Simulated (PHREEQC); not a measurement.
Predominance of As at 10 °C: total As 5e-05 mol/kgw, Cl 0.0072, in an inert sodium salt; pH is set by adding NaOH or an inert acid, and the ionic strength runs from 0.032 to 0.16 mol/kgw over the map. No CO2 enters from the air. The second axis is pe, inside the stability field of water, with full redox equilibrium. The run lets Arsenolite, As_native precipitate or redissolve, and no other solid.  Each point names the form that holds most of the As.

The numbers come from PHREEQC with the ion-association model, wateq4f.dat.

Problem. Which form predominates at each of these points? (1) pH 10, pe 0 (Eh 0.00 V); (2) pH 2, pe 4 (Eh 0.22 V); (3) pH 1, pe 13 (Eh 0.73 V).

Solution. (1) HAsO4-2; (2) H3AsO3 (aq); (3) H3AsO4 (aq).

Phases and species missing from the database can't appear, and slow reactions may keep a real system off this map. Constants without temperature data keep their 25 °C values here. Bromine and chlorine redox is not in the database.
